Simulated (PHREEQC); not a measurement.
A made-up water analysis in mmol/kgw, 17 °C, pH 7.95, pe 10.7: Na 145; K 19.5; Ca 2.93; Mg 3.69; Cl 177; S(6) 0.559; Alkalinity (meq/kgw) 0.0565; Li 5.5; N(5) 0.987; Zn 0.163; Si 0.0689; Ba 0.02.

Cl is adjusted to close the charge balance.
Valence states are taken as typed.

All values are PHREEQC results (ion-association model, phreeqc.dat), not measurements.

```
Quantity                     Result
--------------------  -------------
ionic strength        0.191 mol/kgw
activity of water             0.994
specific conductance    15300 µS/cm
density                 1.006 g/cm³
```

| species | molality | activity | log γ |
|---|---|---|---|
| Cl- | 0.181 | 0.131 | -0.141 |
| Na+ | 0.145 | 0.109 | -0.123 |
| K+ | 0.0195 | 0.0140 | -0.144 |
| Li+ | 0.00550 | 0.00419 | -0.118 |
| Mg+2 | 0.00366 | 0.00129 | -0.454 |
| Ca+2 | 0.00291 | 0.000961 | -0.481 |
| NO3- | 0.000987 | 0.000693 | -0.154 |
| SO4-2 | 0.000408 | 0.000123 | -0.520 |
| Zn+2 | 0.000126 | 3.87e-5 | -0.513 |
| NaSO4- | 8.50e-5 | 6.39e-5 | -0.124 |
| H4SiO4 | 6.79e-5 | 7.10e-5 | 0.019 |
| MgSO4 | 2.88e-5 | 3.01e-5 | 0.019 |
| HCO3- | 2.63e-5 | 1.98e-5 | -0.124 |
| Ba+2 | 1.97e-5 | 5.80e-6 | -0.530 |
| CaSO4 | 1.89e-5 | 1.98e-5 | 0.019 |
| ZnOHCl | 1.43e-5 | 1.49e-5 | 0.019 |

This is a speciation only: nothing precipitates in the calculation. The solution is supersaturated, for example in Barite, so a real one may precipitate; this is no full list. Species that the database lacks are ignored.
